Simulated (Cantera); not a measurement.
What does this Cantera script print?

```python
import numpy as np
import cantera as ct

gas_names = """
    Pb HCL H2
""".split()
cond_names = """
    PbCL2(s) PbCL2(L)
""".split()


# ... load() reads the species with a 1 bar reference pressure and builds the phases ...
species = {s.name: s for s in load("nasa_gas.yaml", gas_names) + load("nasa_condensed.yaml", cond_names)}
# Each term lists the table entries of one substance; the one whose range holds T is used.
reactions = {
    'Pb(g) + 2 HCl(g) = PbCl2 + H2(g)':
        [(-1, ['Pb']), (-2, ['HCL']), (1, ['PbCL2(s)', 'PbCL2(L)']), (1, ['H2'])],
}


def pick(names, T):
    return next(species[n] for n in names if species[n].thermo.min_temp <= T <= species[n].thermo.max_temp)


results = []
for label, terms in reactions.items():
    print(label)
    print("     T/K   dH/kJ  dS/(J/K)   dG/kJ   log10 K")
    for T in [400, 550, 700, 850, 1000, 1150, 1300, 1450]:
        used = [(nu, pick(names, T)) for nu, names in terms]
        dH = sum(nu * s.thermo.h(T) for nu, s in used) / 1e6
        dS = sum(nu * s.thermo.s(T) for nu, s in used) / 1e3
        dG = dH - T * dS / 1e3
        logK = -dG * 1e6 / (ct.gas_constant * T * np.log(10))
        results.append((label, T, dH, dS, dG, logK, [s.name for _, s in used]))
        print(f"{T:8g} {dH:8.1f} {dS:8.1f} {dG:8.1f} {logK:8.2f}")
```

It prints:

```
Pb(g) + 2 HCl(g) = PbCl2 + H2(g)
     T/K   dH/kJ  dS/(J/K)   dG/kJ   log10 K
     400   -367.1   -274.1   -257.4    33.62
     550   -362.2   -263.9   -217.1    20.62
     700   -356.9   -255.3   -178.2    13.30
     850   -327.7   -217.6   -142.7     8.77
    1000   -318.9   -208.2   -110.8     5.79
    1150   -310.4   -200.2    -80.2     3.64
    1300   -301.9   -193.3    -50.7     2.04
    1450   -293.6   -187.2    -22.1     0.80
```

Cantera with NASA thermochemical tables; ideal gases at 1 bar, condensed phases pure. Condensed species are held in their standard states even where they would react or evaporate.
